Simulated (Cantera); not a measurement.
Cantera with NASA thermochemical tables; ideal gases at 1 bar, condensed phases pure. Values are per mole of reaction as written; species without (g) are pure solids or liquids, kept so even where they would boil at 1 bar. NbO: taken at fixed stoichiometry.

3 Nb2O5 = O3(g) + 6 NbO2(g)

| T (K) | ΔH° (kJ) | ΔS° (J/K) | ΔG° (kJ) | log10 K |
|---|---|---|---|---|
| 1973 | 4072.2 | 1035.0 | 2030.2 | -53.75 |
| 2123 | ? | ? | ? | ? |
| 2273 | ? | ? | ? | ? |
| 2423 | 3934.0 | 971.8 | 1579.2 | -34.04 |
| 2573 | 3889.1 | 953.9 | 1434.8 | -29.13 |
| 2723 | 3844.7 | 937.1 | 1293.0 | -24.80 |
| 2873 | ? | ? | ? | ? |

Fill in the missing entries.


- 2123, ΔH° (kJ): 4025.5
- 2123, ΔS° (J/K): 1012.2
- 2123, ΔG° (kJ): 1876.7
- 2123, log10 K: -46.17
- 2273, ΔH° (kJ): 3979.5
- 2273, ΔS° (J/K): 991.2
- 2273, ΔG° (kJ): 1726.5
- 2273, log10 K: -39.67
- 2873, ΔH° (kJ): 3800.8
- 2873, ΔS° (J/K): 921.4
- 2873, ΔG° (kJ): 1153.7
- 2873, log10 K: -20.97
